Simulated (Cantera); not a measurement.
A freely propagating, adiabatic, planar premixed flame of C₂H₄ : O₂ : N₂ = 1 : 3.16 : 11.9 (molar parts), equivalence ratio 0.95, unburnt at 375 K and 840000 Pa; mixture-averaged transport, grid criteria slope 0.08 and curve 0.16, no radiation.

Computed with Cantera and GRI-Mech 3.0 (53 species, 325 reactions). GRI-Mech 3.0 was tuned for natural gas; its chemistry of ethylene as a main component is partial and can be far from experiment. Burning velocities carry a grid error of a few per cent, more on coarse grids.

**Question.** Predict: laminar burning velocity; thermal thickness; peak x(CH₄); peak x(CO).

**Answer.** 
```
Item                          Value
------------------------  ---------
laminar burning velocity  67.9 cm/s
thermal thickness         0.0424 mm
peak x(CH₄)                 0.00117
peak x(CO)                   0.0670
```
